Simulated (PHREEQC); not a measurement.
Part of a PHREEQC output (ion-association model, wateq4f.dat) (species under 1e-09 mol/kgw left out):

```
Initial solution 1.

-----------------------------Solution composition------------------------------

	Elements           Molality       Moles

	F                 5.071e-02   5.071e-02
	N(-3)             7.100e-04   7.100e-04

----------------------------Description of solution----------------------------

                                       pH  =   2.499      Charge balance
                                       pe  =   4.000
                        Activity of water  =   0.999
                 Ionic strength (mol/kgw)  =   4.107e-03
                       Mass of water (kg)  =   1.000e+00
                 Total alkalinity (eq/kg)  =  -5.000e-02
                       Temperature (°C)  =  80.00
                  Electrical balance (eq)  =  -1.922e-15
 Percent error, 100*(Cat-|An|)/(Cat+|An|)  =  -0.00
                               Iterations  =   9
                                  Total H  = 1.110653e+02
                                  Total O  = 5.550622e+01

----------------------------Distribution of species----------------------------

                                               Log       Log       Log    mole V
   Species          Molality    Activity  Molality  Activity     Gamma  cm³/mol

   H+              3.397e-03   3.166e-03    -2.469    -2.499    -0.031      0.00
   H2O             5.551e+01   9.991e-01     1.744    -0.000     0.000     18.54
F             5.071e-02
   HF              4.475e-02   4.479e-02    -1.349    -1.349     0.000     (0)
   F-              3.446e-03   3.186e-03    -2.463    -2.497    -0.034     (0)
   HF2-            6.615e-04   6.116e-04    -3.179    -3.214    -0.034     (0)
   H2F2            5.959e-04   5.965e-04    -3.225    -3.224     0.000     (0)
N(-3)         7.100e-04
   NH4+            7.100e-04   6.570e-04    -3.149    -3.182    -0.034     (0)
   NH3             3.067e-09   3.067e-09    -8.513    -8.513     0.000     (0)

------------------------------Saturation indices-------------------------------

  Phase               SI** log IAP   log K(353 K,   1 atm)

  H2(g)           -13.00    -16.35   -3.35  H2
  H2O(g)           -0.31     -0.00    0.31  H2O
  NH3(g)           -9.35     -8.51    0.84  NH3
  O2(g)           -41.59    -44.70   -3.11  O2

**For a gas, SI = log10(fugacity). Fugacity = pressure * phi / 1 atm.
  For ideal gases, phi = 1.
```

### Question
What share of the F does its main species hold, and what mean charge does dissolved F carry?

### Answer
HF holds 88 % of the F; over all its species the charge per F is -0.08.

No solid was allowed to form. Away from 25 °C the constants follow the database's enthalpies or fits; those with neither stay at their 25 °C values. Rows of some solids may be left out of the saturation table. The pe isn't typed and stays at its default of 4, so the indices of metals, sulfur and redox gases mean little. Solids whose constants lack an enthalpy keep their 25 °C log K in the table.
